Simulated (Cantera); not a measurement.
# Gas-phase reforming

An isothermal, constant-pressure homogeneous reactor starts with CH4 : CO2 = 1 : 1.7 (molar parts), at 1400 K and 1.48 atm.

Model: GRI-Mech 3.0 (53 species, 325 reactions), integrated in Cantera.

```json
[
 {"t (s)": "0.000400", "x CH4": "0.370", "x CO2": "0.630", "x H2O2": "<1e-12", "x CH3": "1.83e-5", "x O2": "<1e-12", "x OH": "2.90e-11", "x CH2CO": "<1e-12"},
 {"t (s)": "0.000972", "x CH4": "0.370", "x CO2": "0.630", "x H2O2": "<1e-12", "x CH3": "2.38e-5", "x O2": "<1e-12", "x OH": "3.13e-11", "x CH2CO": "<1e-12"},
 {"t (s)": "0.00236", "x CH4": "0.370", "x CO2": "0.630", "x H2O2": "<1e-12", "x CH3": "2.64e-5", "x O2": "<1e-12", "x OH": "3.41e-11", "x CH2CO": "<1e-12"},
 {"t (s)": "0.00574", "x CH4": "0.370", "x CO2": "0.630", "x H2O2": "<1e-12", "x CH3": "3.11e-5", "x O2": "<1e-12", "x OH": "4.21e-11", "x CH2CO": "5.71e-12"},
 {"t (s)": "0.0139", "x CH4": "0.369", "x CO2": "0.630", "x H2O2": "<1e-12", "x CH3": "3.94e-5", "x O2": "<1e-12", "x OH": "6.74e-11", "x CH2CO": "4.96e-11"},
 {"t (s)": "0.0339", "x CH4": "0.368", "x CO2": "0.629", "x H2O2": "<1e-12", "x CH3": "4.97e-5", "x O2": "<1e-12", "x OH": "1.54e-10", "x CH2CO": "5.33e-10"},
 {"t (s)": "0.0823", "x CH4": "0.363", "x CO2": "0.627", "x H2O2": "<1e-12", "x CH3": "5.44e-5", "x O2": "<1e-12", "x OH": "4.25e-10", "x CH2CO": "6.44e-9"},
 {"t (s)": "0.200", "x CH4": "0.351", "x CO2": "0.621", "x H2O2": "<1e-12", "x CH3": "5.04e-5", "x O2": "<1e-12", "x OH": "1.14e-9", "x CH2CO": "7.69e-8"},
 {"t (s)": "0.486", "x CH4": "0.325", "x CO2": "0.602", "x H2O2": "<1e-12", "x CH3": "4.34e-5", "x O2": "<1e-12", "x OH": "2.88e-9", "x CH2CO": "5.92e-7"},
 {"t (s)": "1.18", "x CH4": "0.276", "x CO2": "0.554", "x H2O2": "<1e-12", "x CH3": "3.59e-5", "x O2": "<1e-12", "x OH": "7.17e-9", "x CH2CO": "2.92e-6"},
 {"t (s)": "2.87", "x CH4": "0.195", "x CO2": "0.446", "x H2O2": "<1e-12", "x CH3": "2.81e-5", "x O2": "<1e-12", "x OH": "1.80e-8", "x CH2CO": "1.18e-5"},
 {"t (s)": "6.97", "x CH4": "0.101", "x CO2": "0.301", "x H2O2": "<1e-12", "x CH3": "1.86e-5", "x O2": "<1e-12", "x OH": "3.71e-8", "x CH2CO": "3.00e-5"},
 {"t (s)": "16.9", "x CH4": "0.0608", "x CO2": "0.223", "x H2O2": "<1e-12", "x CH3": "1.32e-5", "x O2": "<1e-12", "x OH": "4.44e-8", "x CH2CO": "2.64e-5"},
 {"t (s)": "41.2", "x CH4": "0.0620", "x CO2": "0.180", "x H2O2": "<1e-12", "x CH3": "1.21e-5", "x O2": "<1e-12", "x OH": "3.39e-8", "x CH2CO": "1.23e-5"},
 {"t (s)": "100", "x CH4": "0.0576", "x CO2": "0.139", "x H2O2": "<1e-12", "x CH3": "1.00e-5", "x O2": "<1e-12", "x OH": "2.53e-8", "x CH2CO": "4.68e-6"}
]
```
x: mole fraction; the columns are a selection and need not sum to one.

Equilibrium at this temperature and pressure: CH4 7.98e-6, CO2 0.0613, H2O2 <1e-12, CH3 1.10e-9, O2 <1e-12, OH 1.20e-8, CH2CO 9.65e-11 (gas phase only).
